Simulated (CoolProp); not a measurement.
The fluid at 298.15 K and 0.207 MPa is compressed adiabatically to 1.31 MPa with isentropic efficiency 0.85. The same conditions are run with several fluids, on thermodynamics alone (safety and materials aside).

Model: reference Helmholtz-energy equation of state of each fluid (n-perfluorobutane: Gao 2022; carbonyl sulfide: Lemmon 2006; R1234ze(E): Thol 2016; ammonia: Gao 2020; R507A: Lemmon 2003), in CoolProp. Blends and air are pseudo-pure fits.

Rank n-perfluorobutane, carbonyl sulfide, R1234ze(E), ammonia, R507A by work (kJ/kg), highest first.

ammonia (382), carbonyl sulfide (104), R507A (55.8), R1234ze(E) (46.0), n-perfluorobutane (17.6)

```tsv
fluid	final temperature (K)	final phase	final density (kg/m³)
n-perfluorobutane	358.9	two-phase, vapour fraction 0.572	250
carbonyl sulfide	445.7	gas	22.2
R1234ze(E)	361.9	gas	60.2
ammonia	472.2	gas	5.83
R507A	368.5	gas	47.3
```
